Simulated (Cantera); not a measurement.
A perfectly stirred reactor is fed with C2H4 : O2 : N2 = 0.0064 : 0.014 : 1 (molar parts), at 130000 Pa; it is held at 1498 K, and followed from long to short residence time.

Cantera simulation using GRI-Mech 3.0 (53 species, 325 reactions); the numbers are that mechanism's predictions, not measurements. GRI-Mech 3.0 was tuned for natural gas; its chemistry of ethylene as a main component is partial and can be far from experiment.

x: mole fraction; the columns are a selection and need not sum to one.

```tsv
τ (s)	x C2H4	x O2	x C2H2	x N2O	x O	x NO	x CO2
0.93	1.95e-5	0.000128	0.000323	1.60e-8	8.63e-8	3.08e-6	0.00612
0.56	2.27e-5	0.000152	0.000311	2.54e-8	1.45e-7	3.97e-6	0.00604
0.34	2.56e-5	0.000176	0.000294	3.81e-8	2.46e-7	5.13e-6	0.00596
0.20	2.79e-5	0.000200	0.000269	5.42e-8	4.40e-7	6.70e-6	0.00587
0.12	2.88e-5	0.000214	?	6.78e-8	?	?	0.00579
0.075	2.79e-5	0.000216	0.000205	7.09e-8	1.44e-6	1.05e-5	0.00574
0.045	2.66e-5	0.000212	0.000168	6.15e-8	2.85e-6	1.23e-5	0.00571
0.027	2.83e-5	?	?	5.39e-8	?	?	0.00564
0.017	3.31e-5	0.000276	0.000134	5.26e-8	8.98e-6	1.49e-5	0.00554
0.010	4.20e-5	0.000363	0.000128	5.49e-8	1.54e-5	1.65e-5	0.00536
0.0061	5.43e-5	0.000488	0.000126	5.86e-8	2.44e-5	1.80e-5	0.00513
```

Problem. Complete the blanks.

Solution. 
- 0.12, x C2H2: 0.000239
- 0.12, x O: 7.98e-7
- 0.12, x NO: 8.59e-6
- 0.027, x O2: 0.000231
- 0.027, x C2H2: 0.000145
- 0.027, x O: 5.38e-6
- 0.027, x NO: 1.37e-5
